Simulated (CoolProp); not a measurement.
A single-stage vapour-compression cycle with the fluid: evaporating at 243.15 K (dew point), condensing at 282.15 K (bubble point), superheat 8 K, subcooling 8 K, compressor efficiency 0.85, no pressure losses. The same conditions are run with several fluids, on thermodynamics alone (safety and materials aside).

Values from CoolProp's reference Helmholtz-energy equation of state of each fluid (R124: de Vries 1995; R1234ze(E): Thol 2016; chlorine: Thol 2021; n-butane: Bücker 2006; R1224YDZ: Akasaka 2023; R1233zd(E): Akasaka 2022).

```csv
fluid,cooling COP,pressure ratio,discharge temperature (K),refrigerating effect (kJ/kg),volumetric capacity (kJ/m³)
R124,___,5.08,298.9,147,436
R1234ze(E),4.80,4.88,297.8,168,576
chlorine,___,4.07,372.1,259,1090
n-butane,4.88,5.08,299.1,353,281
R1224YDZ,4.87,6.65,___,162,141
R1233zd(E),4.89,6.62,304.6,187,126
```

Question: Fill in the missing entries.

Answer: 
- R124, cooling COP: 4.82
- chlorine, cooling COP: 4.59
- R1224YDZ, discharge temperature (K): 300.0
